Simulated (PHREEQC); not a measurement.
Part of a PHREEQC output (ion-association model, wateq4f.dat) (species under 1e-09 mol/kgw left out):

```
Initial solution 1.

-----------------------------Solution composition------------------------------

	Elements           Molality       Moles

	Cl                4.001e-01   4.001e-01
	Cu(2)             2.000e-01   2.000e-01
	Fe(3)             3.000e-05   3.000e-05
	S(6)              9.200e-04   9.200e-04

----------------------------Description of solution----------------------------

                                       pH  =   2.853      Charge balance
                                       pe  =   4.000
                        Activity of water  =   0.990
                 Ionic strength (mol/kgw)  =   5.447e-01
                       Mass of water (kg)  =   1.000e+00
                 Total alkalinity (eq/kg)  =  -1.900e-03
                       Temperature (°C)  =  15.00
                  Electrical balance (eq)  =   3.482e-14
 Percent error, 100*(Cat-|An|)/(Cat+|An|)  =   0.00
                               Iterations  =  11
                                  Total H  = 1.110143e+02
                                  Total O  = 5.550990e+01

----------------------------Distribution of species----------------------------

                                               Log       Log       Log    mole V
   Species          Molality    Activity  Molality  Activity     Gamma  cm³/mol

   H+              1.835e-03   1.402e-03    -2.736    -2.853    -0.117      0.00
   H2O             5.551e+01   9.903e-01     1.744    -0.004     0.000     18.03
Cl            4.001e-01
   Cl-             3.712e-01   2.383e-01    -0.430    -0.623    -0.193     (0)
   CuCl+           2.550e-02   1.653e-02    -1.593    -1.782    -0.188     (0)
   CuCl2           1.668e-03   1.891e-03    -2.778    -2.723     0.054     (0)
   FeCl+2          1.231e-05   2.623e-06    -4.910    -5.581    -0.671     (0)
   FeCl2+          5.241e-06   3.876e-06    -5.281    -5.412    -0.131     (0)
   CuCl3-          2.054e-06   1.331e-06    -5.687    -5.876    -0.188     (0)
   FeCl3           8.146e-08   9.235e-08    -7.089    -7.035     0.054     (0)
   CuCl4-2         5.866e-09   1.251e-09    -8.232    -8.903    -0.671     (0)
Cu(2)         2.000e-01
   Cu+2            1.723e-01   4.277e-02    -0.764    -1.369    -0.605     (0)
   CuCl+           2.550e-02   1.653e-02    -1.593    -1.782    -0.188     (0)
   CuCl2           1.668e-03   1.891e-03    -2.778    -2.723     0.054     (0)
   CuSO4           5.374e-04   6.092e-04    -3.270    -3.215     0.054     (0)
   CuCl3-          2.054e-06   1.331e-06    -5.687    -5.876    -0.188     (0)
   CuOH+           4.662e-07   3.021e-07    -6.331    -6.520    -0.188     (0)
   Cu2(OH)2+2      4.779e-08   1.429e-08    -7.321    -7.845    -0.524     (0)
   CuCl4-2         5.866e-09   1.251e-09    -8.232    -8.903    -0.671     (0)
Fe(3)         3.000e-05
   FeCl+2          1.231e-05   2.623e-06    -4.910    -5.581    -0.671     (0)
   FeOH+2          5.888e-06   1.255e-06    -5.230    -5.901    -0.671     (0)
   Fe+3            5.689e-06   5.061e-07    -5.245    -6.296    -1.051     (0)
   FeCl2+          5.241e-06   3.876e-06    -5.281    -5.412    -0.131     (0)
   FeSO4+          4.867e-07   3.307e-07    -6.313    -6.481    -0.168     (0)
   Fe(OH)2+        2.871e-07   1.982e-07    -6.542    -6.703    -0.161     (0)
   FeCl3           8.146e-08   9.235e-08    -7.089    -7.035     0.054     (0)
   Fe2(OH)2+4      8.128e-09   6.502e-11    -8.090   -10.187    -2.097     (0)
   FeHSO4+2        4.236e-09   1.267e-09    -8.373    -8.897    -0.524     (0)
S(6)          9.200e-04
   CuSO4           5.374e-04   6.092e-04    -3.270    -3.215     0.054     (0)
   SO4-2           3.696e-04   7.493e-05    -3.432    -4.125    -0.693     (0)
   HSO4-           1.247e-05   8.289e-06    -4.904    -5.081    -0.178     (0)
   FeSO4+          4.867e-07   3.307e-07    -6.313    -6.481    -0.168     (0)
   FeHSO4+2        4.236e-09   1.267e-09    -8.373    -8.897    -0.524     (0)

------------------------------Saturation indices-------------------------------

  Phase               SI** log IAP   log K(288 K,   1 atm)

  Antlerite        -5.13      3.16    8.29  Cu3(OH)4SO4
  Atacamite        -2.63      5.19    7.82  Cu2(OH)3Cl
  Brochantite      -7.85      7.49   15.34  Cu4(OH)6SO4
  Chalcanthite     -2.84     -5.52   -2.68  CuSO4:5H2O
  Cu(OH)2          -4.70      4.33    9.03  Cu(OH)2
  CuOCuSO4        -13.60     -1.16   12.43  CuO:CuSO4
  CuSO4            -8.97     -5.49    3.47  CuSO4
  Fe(OH)2.7Cl.3     4.25      1.21   -3.04  Fe(OH)2.7Cl0.3
  Fe(OH)3(a)       -2.64      2.25    4.89  Fe(OH)3
  Goethite          2.89      2.26   -0.63  FeOOH
  H2(g)           -13.71    -16.81   -3.11  H2
  H2O(g)           -1.78     -0.00    1.78  H2O
  Hematite          7.74      4.52   -3.22  Fe2O3
  JarositeH        -8.91    -12.90   -3.99  (H3O)Fe3(SO4)2(OH)6
  Langite         -10.31      7.49   17.80  Cu4(OH)6SO4:H2O
  Maghemite        -1.87      4.52    6.39  Fe2O3
  Melanothallite   -6.66     -2.61    4.04  CuCl2
  O2(g)           -59.29    -62.10   -2.81  O2
  Tenorite         -3.67      4.33    8.01  CuO

**For a gas, SI = log10(fugacity). Fugacity = pressure * phi / 1 atm.
  For ideal gases, phi = 1.
```

Task: What share of the S does its main species hold, and what mean charge does dissolved S carry?

Result: CuSO4 holds 58 % of the S; over all its species the charge per S is -0.82.

This is a speciation only: nothing precipitates in the calculation. Examples of supersaturated solids here: Hematite (slow to form), Goethite (slow to form). Others may be too. Rows of some solids may be left out of the saturation table. The pe isn't typed and stays at its default of 4, so the indices of metals, sulfur and redox gases mean little. Solids whose constants lack an enthalpy keep their 25 °C log K in the table.
